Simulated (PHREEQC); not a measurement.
Acid mine or pickling water

Model water analysis in mmol/kgw, 25 °C, pH 3.73:

```csv
constituent,mmol/kgw
Na,76.2
K,0.388
Ca,19.5
Mg,4.2
Cl,4.68
S(6),60.8
Sr,0.0263
```

Valence states are taken as typed.

The numbers come from PHREEQC with the Pitzer model, pitzer.dat.

Question: Give the saturation index SI = log(IAP/K) of Hexahydrite (MgSO4:6H2O), Kieserite (MgSO4:H2O), Celestite (SrSO4), before anything precipitates. Which could form?

Answer: Hexahydrite -3.35; Kieserite -4.64; Celestite -0.54. All of them are undersaturated. (pH 3.73.)
